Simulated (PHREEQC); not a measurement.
PHREEQC input (ion-association model, wateq4f.dat):

```
SOLUTION 1
  temp 25
  units mol/kgw
  pH 7 charge
  F 0.3326
  N(-3) 0.0302
  Si 0.0011
END
```

Output (species under 1e-10 mol/kgw left out):

```
Initial solution 1.

-----------------------------Solution composition------------------------------

	Elements           Molality       Moles

	F                 3.326e-01   3.326e-01
	N(-3)             3.020e-02   3.020e-02
	Si                1.100e-03   1.100e-03

----------------------------Description of solution----------------------------

                                       pH  =   2.241      Charge balance
                                       pe  =   4.000
                        Activity of water  =   0.995
                 Ionic strength (mol/kgw)  =   3.795e-02
                       Mass of water (kg)  =   1.000e+00
                 Total alkalinity (eq/kg)  =  -3.024e-01
                       Temperature (°C)  =  25.00
                  Electrical balance (eq)  =  -3.043e-14
 Percent error, 100*(Cat-|An|)/(Cat+|An|)  =  -0.00
                               Iterations  =  15
                                  Total H  = 1.114312e+02
                                  Total O  = 5.550622e+01

----------------------------Distribution of species----------------------------

                                               Log       Log       Log    mole V
   Species          Molality    Activity  Molality  Activity     Gamma  cm³/mol

   H+              6.645e-03   5.748e-03    -2.177    -2.241    -0.063      0.00
   H2O             5.551e+01   9.951e-01     1.744    -0.002     0.000     18.07
F             3.326e-01
   HF              1.539e-01   1.552e-01    -0.813    -0.809     0.004     (0)
   H2F2            6.226e-02   6.281e-02    -1.206    -1.202     0.004     (0)
   F-              2.171e-02   1.801e-02    -1.663    -1.744    -0.081     (0)
   HF2-            1.293e-02   1.073e-02    -1.888    -1.969    -0.081     (0)
   SiF6-2          1.100e-03   5.499e-04    -2.959    -3.260    -0.301     (0)
N(-3)         3.020e-02
   NH4+            3.020e-02   2.527e-02    -1.520    -1.597    -0.077     (0)
   NH3             2.506e-09   2.506e-09    -8.601    -8.601     0.000     (0)
Si            1.100e-03
   SiF6-2          1.100e-03   5.499e-04    -2.959    -3.260    -0.301     (0)

------------------------------Saturation indices-------------------------------

  Phase               SI** log IAP   log K(298 K,   1 atm)

  Chalcedony      -10.46    -14.02   -3.55  SiO2
  Cristobalite    -10.43    -14.02   -3.59  SiO2
  H2(g)           -12.48    -15.63   -3.15  H2
  H2O(g)           -1.51     -0.00    1.51  H2O
  NH3(g)          -10.37     -8.60    1.77  NH3
  O2(g)           -58.23    -61.12   -2.89  O2
  Quartz          -10.03    -14.02   -3.98  SiO2
  Silicagel       -11.00    -14.02   -3.02  SiO2
  SiO2(a)         -11.30    -14.02   -2.71  SiO2

**For a gas, SI = log10(fugacity). Fugacity = pressure * phi / 1 atm.
  For ideal gases, phi = 1.
```

No solid was allowed to form. wateq4f.dat counts part of the HF as a dimer, H2F2, which phreeqc.dat doesn't know; its constant is uncertain. SiF6-2 is the database's only silicon fluoride. Rows of some solids may be left out of the saturation table. The pe isn't typed and stays at its default of 4, so the indices of metals, sulfur and redox gases mean little.
